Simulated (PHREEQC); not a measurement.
Solution A (170 mmol/kgw HNO3) is mixed with solution B (11 mmol/kgw NaOH, 0.25 mmol/kgw CaCl2 and 0.013 mmol/kgw H4SiO4) at 20 °C; shares are by mass of water, 1 kg in all. O2 is buffered at 0.21 atm. CO2 from the air is kept out. Nothing may precipitate in this run.

Computed with PHREEQC (ion-association model, phreeqc.dat).

```tsv
share of solution B	pH	Ca+2 (mol/kgw)	H3SiO4- (mol/kgw)
0	0.86	0	0
0.05	0.89	…	0
0.15	0.94	…	0
0.2	0.96	…	0
0.25	0.99	6.25e-5	0
0.35	1.06	8.75e-5	0
0.4	1.09	1.00e-4	1.06e-14
0.45	1.13	0.000112	1.29e-14
0.55	1.23	0.000137	1.93e-14
0.6	1.29	…	2.37e-14
0.65	1.35	0.000162	2.95e-14
0.75	1.53	0.000187	4.98e-14
0.8	1.66	0.000200	7.02e-14
0.85	1.85	…	…
0.95	…	0.000230	1.18e-5
1	12.16	0.000213	1.18e-5
```

Task: What belongs in the gaps?

Result: 
- 0.05, Ca+2 (mol/kgw): 1.25e-5
- 0.15, Ca+2 (mol/kgw): 3.75e-5
- 0.2, Ca+2 (mol/kgw): 5.00e-5
- 0.6, Ca+2 (mol/kgw): 0.000150
- 0.85, Ca+2 (mol/kgw): 0.000212
- 0.85, H3SiO4- (mol/kgw): 1.13e-13
- 0.95, pH: 11.40

Species that the database lacks are ignored.
